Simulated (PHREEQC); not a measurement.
Part of a PHREEQC output (ion-association model, wateq4f.dat) (species under 1e-09 mol/kgw left out):

```
Initial solution 1.

-----------------------------Solution composition------------------------------

	Elements           Molality       Moles

	F                 3.300e-02   3.300e-02
	Na                4.100e-06   4.100e-06
	S(6)              1.600e-03   1.600e-03

----------------------------Description of solution----------------------------

                                       pH  =   2.237      Charge balance
                                       pe  =   4.000
                        Activity of water  =   0.999
                 Ionic strength (mol/kgw)  =   7.400e-03
                       Mass of water (kg)  =   1.000e+00
                 Total alkalinity (eq/kg)  =  -3.620e-02
                       Temperature (°C)  =  25.00
                  Electrical balance (eq)  =  -3.270e-14
 Percent error, 100*(Cat-|An|)/(Cat+|An|)  =  -0.00
                               Iterations  =   8
                                  Total H  = 1.110486e+02
                                  Total O  = 5.551262e+01

----------------------------Distribution of species----------------------------

                                               Log       Log       Log    mole V
   Species          Molality    Activity  Molality  Activity     Gamma  cm³/mol

   H+              6.279e-03   5.793e-03    -2.202    -2.237    -0.035      0.00
   H2O             5.551e+01   9.993e-01     1.744    -0.000     0.000     18.07
F             3.300e-02
   HF              2.568e-02   2.572e-02    -1.590    -1.590     0.001     (0)
   F-              3.245e-03   2.960e-03    -2.489    -2.529    -0.040     (0)
   H2F2            1.721e-03   1.724e-03    -2.764    -2.763     0.001     (0)
   HF2-            3.203e-04   2.922e-04    -3.494    -3.534    -0.040     (0)
   NaF             6.341e-09   6.352e-09    -8.198    -8.197     0.001     (0)
Na            4.100e-06
   Na+             4.078e-06   3.729e-06    -5.390    -5.428    -0.039     (0)
   NaSO4-          1.598e-08   1.464e-08    -7.796    -7.834    -0.038     (0)
   NaF             6.341e-09   6.352e-09    -8.198    -8.197     0.001     (0)
S(6)          1.600e-03
   SO4-2           1.117e-03   7.836e-04    -2.952    -3.106    -0.154     (0)
   HSO4-           4.827e-04   4.413e-04    -3.316    -3.355    -0.039     (0)
   NaSO4-          1.598e-08   1.464e-08    -7.796    -7.834    -0.038     (0)

------------------------------Saturation indices-------------------------------

  Phase               SI** log IAP   log K(298 K,   1 atm)

  H2(g)           -12.47    -15.62   -3.15  H2
  H2O(g)           -1.51     -0.00    1.51  H2O
  Mirabilite      -12.85    -13.97   -1.11  Na2SO4:10H2O
  O2(g)           -58.24    -61.13   -2.89  O2
  Thenardite      -13.78    -13.96   -0.18  Na2SO4

**For a gas, SI = log10(fugacity). Fugacity = pressure * phi / 1 atm.
  For ideal gases, phi = 1.
```

### Question
What share of the S does its main species hold, and what mean charge does dissolved S carry?

### Answer
SO4-2 holds 70 % of the S; over all its species the charge per S is -1.70.

This is a speciation only: nothing precipitates in the calculation. Species that the database lacks are ignored. wateq4f.dat counts part of the HF as a dimer, H2F2, which phreeqc.dat doesn't know; its constant is uncertain. Rows of some solids may be left out of the saturation table. The pe isn't typed and stays at its default of 4, so the indices of metals, sulfur and redox gases mean little.
